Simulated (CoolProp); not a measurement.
A single-stage vapour-compression cycle with the fluid: evaporating at 221.15 K (dew point), condensing at 247.15 K (bubble point), superheat 5 K, subcooling 2 K, compressor efficiency 0.85, no pressure losses. The same conditions are run with several fluids, on thermodynamics alone (safety and materials aside).

Model: reference Helmholtz-energy equation of state of each fluid (chlorine: Thol 2021; R507A: Lemmon 2003; R227EA: Lemmon 2016; R134a: Tillner-Roth 1994; ethylene: Smukala 2000; R1234yf: Lemmon 2022), in CoolProp. Blends and air are pseudo-pure fits.

```tsv
fluid	cooling COP	pressure ratio	discharge temperature (K)	refrigerating effect (kJ/kg)	volumetric capacity (kJ/m³)
chlorine	6.38	3.34	319.5	277	449
R507A	6.56	3.20	264.5	174	741
R227EA	6.59	4.09	254.6	125	182
R134a	6.64	3.88	270.0	207	298
ethylene	5.85	2.17	277.0	328	5720
R1234yf	6.63	3.53	260.6	167	346
```
